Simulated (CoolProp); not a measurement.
The fluid at 351.41 K and 9.27 MPa is throttled through a valve to 2.46 MPa with no heat exchange. The same conditions are run with several fluids, on thermodynamics alone (safety and materials aside).

Computed with CoolProp (reference Helmholtz-energy equation of state of each fluid (n-perfluorobutane: Gao 2022; R227EA: Lemmon 2016; R124: de Vries 1995; R1234yf: Lemmon 2022; hexamethyldisiloxane (MM): Thol 2016)).

Task: Rank n-perfluorobutane, R227EA, R124, R1234yf, hexamethyldisiloxane (MM) by temperature change (K), highest first.

Result: hexamethyldisiloxane (MM) (+2.3), n-perfluorobutane (-0.8), R124 (-1.1), R227EA (-2.5), R1234yf (-4.4)

| fluid | final density (kg/m³) |
|---|---|
| n-perfluorobutane | 1280 |
| R227EA | 1140 |
| R124 | 1160 |
| R1234yf | 866 |
| hexamethyldisiloxane (MM) | 704 |
